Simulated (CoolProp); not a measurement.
The fluid at 355.39 K and 10.4 MPa flows at 0.054 m/s in a round tube of 20 mm bore and 45 µm roughness, fully developed (64/Re and Nu = 3.66 if laminar; Colebrook and Gnielinski if turbulent). The same conditions are run with several fluids, on thermodynamics alone (safety and materials aside).

Computed with CoolProp (reference Helmholtz-energy equation of state of each fluid (ammonia: Gao 2020; R1234ze(E): Thol 2016; c-C4F8 (RC318): Platzer 1990)). The equations of Platzer and Polt are older, rougher fits.

| fluid | Reynolds number | Darcy friction factor | pressure drop (Pa/m) | heat-transfer coefficient (W/(m² K)) | mass flow (kg/h) |
|---|---|---|---|---|---|
| ammonia | 6820 | 0.0370 | 1.39 | 521 | 31.5 |
| R1234ze(E) | 8930 | 0.0349 | 2.63 | 173 | 63.0 |
| c-C4F8 (RC318) | 6340 | 0.0377 | 3.72 | 134 | 82.8 |

Transport values come from each fluid's own correlations; those of R1234ze(E), c-C4F8 (RC318) are estimates that may be off by 10 % or more.
